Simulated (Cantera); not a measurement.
A closed system holds: 1 mol SiC, 0.059 mol H2O, 1.6 mol H2.

Equilibrium computed with Cantera from the NASA thermochemical tables; the gas is ideal and each condensed phase is pure. Candidate condensed phases: C, C6H6, C7H8, C8H18, H2O, Si, SiC, SiO2; 123 gas species. Mutual solubility and eutectic melting of coexisting phases are not modelled. The tables hold silica as quartz up to 1696 K and as liquid above; real silica turns to tridymite and cristobalite and melts near 1996 K. Gases not in the tables: Si(OH)4. Kinetics and transport are ignored.

### Question
What condenses at these points (T in K, P in Pa): (1398, 4600); (1598, 22); (1398, 1.5); (1098, 4600); (1798, 320); (1798, 0.10); (1098, 68000)?

### Answer
| T (K) | P in Pa | condensed phases | Si condensed (%) |
|---|---|---|---|
| 1398 | 4600 | SiC + SiO2 | 100.0 |
| 1598 | 22 | SiC | 97.0 |
| 1398 | 1.5 | SiC | 97.0 |
| 1098 | 4600 | C + SiC + SiO2 | 100.0 |
| 1798 | 320 | SiC | 97.0 |
| 1798 | 0.10 | C + SiC | 83.3 |
| 1098 | 68000 | SiC + SiO2 | 100.0 |
